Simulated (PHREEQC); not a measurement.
# Hard or scaling water (model solution)

Solution (10 °C): 0.00035 mol CaSO4, 0.097 mol Na2HPO4 and 3.1e-07 mol H4SiO4 per kg of water. Closed to the air; pH follows from the charge balance.

Model: ion-association model, wateq4f.dat, run in PHREEQC.

Problem. Give the saturation index SI = log(IAP/K) of SiO2(a) (SiO2), Gypsum (CaSO4:2H2O), Hydroxyapatite (Ca5(PO4)3OH), Quartz (SiO2), Chalcedony (SiO2), before anything precipitates. Which could form?

Solution. SiO2(a) -3.70; Gypsum -4.62; Hydroxyapatite +8.16; Quartz -2.33; Chalcedony -2.81. Supersaturated: Hydroxyapatite. (pH 9.11.)

H3PO4, which wateq4f.dat lacks, is added to it with the constant of phreeqc.dat. Away from 25 °C the constants follow the database's enthalpies or fits; those with neither stay at their 25 °C values.
